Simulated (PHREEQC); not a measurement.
**Geothermal or formation water**

Synthetic water in mg/kgw, 40 °C, pH 6.95:

```csv
constituent,mg/kgw
Na,4270
K,396
Ca,68.8
Mg,312
Cl,6330
S(6) as SO4,1840
Alkalinity as HCO3,662
Ba,2.75
Sr,11.9
Si as SiO2,7.9
```

Valence states are taken as typed.

Model: ion-association model, phreeqc.dat, run in PHREEQC.

Precipitation was switched off in this run.

Problem. Estimate the ionic strength.

Solution. ionic strength 0.238 mol/kgw.

Problem. In which forms is S present?

Solution. SO4-2 64 %, NaSO4- 17 %, MgSO4 16 %, KSO4- 1.4 %, CaSO4 1.3 % of the S.

Examples of supersaturated solids here: Barite. Others may be too. At this temperature some constants are extrapolated from 25 °C, and those without enthalpy data are left unchanged.
